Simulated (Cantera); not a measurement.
Predominance diagram of Cu at 1100 K against the partial pressures of O₂ and H₂O (log10, bar). Source: NASA polynomial tables (part measured, part estimated), evaluated in Cantera. Candidates: Cu(s), CuO(s), Cu(OH)₂(s), Cu₂O(s). Only these pure phases compete in this equilibrium. 

```
log p(H₂O) \ log p(O₂)
        columns: -21, -19.8, -18.6, -17.3, -16.1, -14.9, -13.7, -12.4, -11.2, -10, -8.8, -7.6, -6.3, -5.1, -3.9, -2.7, -1.4, -0.2, 1
      0  A A B B B B B B B B B C C C C C D D D
   -0.9  B B B B B B B B B B B C C C C C D D D
   -1.9  B B B B B B B B B B B C C C C C D D D
   -2.8  B B B B B B B B B B B C C C C C D D D
   -3.7  B B B B B B B B B B B C C C C C D D D
   -4.6  B B B B B B B B B B B C C C C C D D D
   -5.6  B B B B B B B B B B B C C C C C D D D
   -6.5  B B B B B B B B B B B C C C C C D D D
   -7.4  B B B B B B B B B B B C C C C C D D D
   -8.4  B B B B B B B B B B B C C C C C D D D
   -9.3  B B B B B B B B B B B C C C C C D D D
  -10.2  B B B B B B B B B B B C C C C C D D D
  -11.1  B B B B B B B B B B B C C C C C D D D
  -12.1  B B B B B B B B B B B C C C C C D D D
    -13  B B B B B B B B B B B C C C C C D D D
```

A: out of reach (another gas would pass 10 bar, or a non-metal would condense); B: Cu(s); C: Cu₂O(s); D: CuO(s).
